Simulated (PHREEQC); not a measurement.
Predominance of Cu at 40 °C: total Cu 2e-05 mol/kgw, in an inert sodium salt; pH is set by adding NaOH or an inert acid, and the ionic strength runs from 0.010 to 0.82 mol/kgw over the map. No CO2 enters from the air. The second axis is log10 of total C(4) in mol/kgw; Cu is present as Cu(2), under 0.21 atm of O2. The run lets Tenorite, Malachite precipitate or redissolve, and no other solid.  Each point names the form that holds most of the Cu.

Computed with PHREEQC (ion-association model, wateq4f.dat).

```
log total C(4) | pH from 1 to 13 in steps of 0.75
    -1 | 22222244331111111
 -1.42 | 22222243331111111
 -1.83 | 22222223331111111
 -2.25 | 22222223311111111
 -2.67 | 22222223111111111
 -3.08 | 22222223111111111
  -3.5 | 22222221111111111
 -3.92 | 22222221111111111
 -4.33 | 22222221111111111
 -4.75 | 22222221111111111
 -5.17 | 22222221111111111
 -5.58 | 22222221111111111
    -6 | 22222221111111111
```

Key: 1 = Tenorite (solid), 2 = Cu+2, 3 = Malachite (solid), 4 = CuHCO3+.

Phases and species missing from the database can't appear, and slow reactions may keep a real system off this map. Away from 25 °C the constants follow the database's enthalpies or fits; those with neither stay at their 25 °C values.
